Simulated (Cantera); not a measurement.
# Adiabatic ignition

An adiabatic, constant-volume homogeneous reactor starts with C2H4 : O2 : N2 = 1 : 8.11 : 30.5 (molar parts), at 1775 K and 7500 Torr.

Cantera simulation using GRI-Mech 3.0 (53 species, 325 reactions); the numbers are that mechanism's predictions, not measurements. GRI-Mech 3.0 was tuned for natural gas; its chemistry of ethylene as a main component is partial and can be far from experiment.

| t (s) | T (K) | P (bar) | x C2H4 | x O2 | x CO2 | x CH2O | x C2H | x HO2 |
|---|---|---|---|---|---|---|---|---|
| 2.00e-6 | 1964 | 11.2 | 0.00904 | 0.181 | 0.00138 | 0.00124 | 4.43e-6 | 0.000862 |
| 8.89e-6 | 2710 | 15.4 | <1e-12 | 0.126 | 0.0431 | 2.77e-11 | <1e-12 | 2.20e-5 |
| 3.95e-5 | 2751 | 15.6 | <1e-12 | 0.125 | 0.0461 | 1.49e-11 | <1e-12 | 2.34e-5 |
| 0.000175 | 2739 | 15.5 | <1e-12 | 0.123 | 0.0462 | 1.38e-11 | <1e-12 | 2.24e-5 |
| 0.000780 | 2714 | 15.4 | <1e-12 | 0.117 | 0.0465 | 1.19e-11 | <1e-12 | 2.06e-5 |
| 0.00346 | 2706 | 15.3 | <1e-12 | 0.115 | 0.0466 | 1.13e-11 | <1e-12 | 2.00e-5 |
| 0.0154 | 2706 | 15.3 | <1e-12 | 0.115 | 0.0466 | 1.13e-11 | <1e-12 | 1.99e-5 |
| 0.0684 | 2706 | 15.3 | <1e-12 | 0.115 | 0.0466 | 1.13e-11 | <1e-12 | 1.99e-5 |
| 0.304 | 2706 | 15.3 | <1e-12 | 0.115 | 0.0466 | 1.13e-11 | <1e-12 | 1.99e-5 |
| 1.35 | 2706 | 15.3 | <1e-12 | 0.115 | 0.0466 | 1.13e-11 | <1e-12 | 1.99e-5 |
| 6.00 | 2706 | 15.3 | <1e-12 | 0.115 | 0.0466 | 1.13e-11 | <1e-12 | 1.99e-5 |
x: mole fraction; the columns are a selection and need not sum to one.

```
Quantity                                                           Value
---------------------------------  -------------------------------------
time of steepest temperature rise                                2.19 µs
temperature at 6.00 s                                             2706 K
equilibrium temperature                                           2706 K
x(C2H4) at 6.00 s                  <1e-12 (gas-phase equilibrium <1e-12)
x(O2) at 6.00 s                      0.115 (gas-phase equilibrium 0.115)
x(CO2) at 6.00 s                   0.0466 (gas-phase equilibrium 0.0466)
```
